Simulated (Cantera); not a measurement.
Mixture: 9.51 % C2H4, 19.0 % O2, 71.5 % N2, at 1.01 bar, adiabatic and at constant volume. Ignition delay is the time to a rise of 400 K.

Computed with Cantera and GRI-Mech 3.0 (53 species, 325 reactions). GRI-Mech 3.0 was tuned for natural gas; its chemistry of ethylene as a main component is partial and can be far from experiment. Where the delays flatten at high temperature, the 400 K rule measures the pace of heat release, not the induction time.

Q: Predict: delay at 1300 K; delay at 1450 K; delay at 1600 K; delay at 1750 K; delay at 1900 K; apparent activation energy between 1825 and 1975 K.

A: 
- delay at 1300 K: 98.6 µs
- delay at 1450 K: 34.1 µs
- delay at 1600 K: 18.1 µs
- delay at 1750 K: 11.3 µs
- delay at 1900 K: 7.75 µs
- apparent activation energy between 1825 and 1975 K: 70 kJ/mol
